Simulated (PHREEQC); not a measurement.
Consider water at 25 °C with 0.11 mol/kgw HF, 0.035 mol/kgw (NH4)2SiF6, 0.21 mol/kgw H3BO3 and 0.00023 mol/kgw HCl. Closed to the air; pH follows from the charge balance.

The numbers come from PHREEQC with the ion-association model, phreeqc.dat.

Give the saturation index SI = log(IAP/K) of Chalcedony (SiO2), SiO2(a) (SiO2), Quartz (SiO2), before anything precipitates. Which could form?

Chalcedony +1.76; SiO2(a) +0.92; Quartz +2.19. Supersaturated: Chalcedony, SiO2(a), Quartz. (pH 1.75.)

SiF6-2 is the database's only silicon fluoride. Real BF4- forms and hydrolyses slowly; the run takes it at equilibrium.

A positive SI says that a solid can form, not how fast.
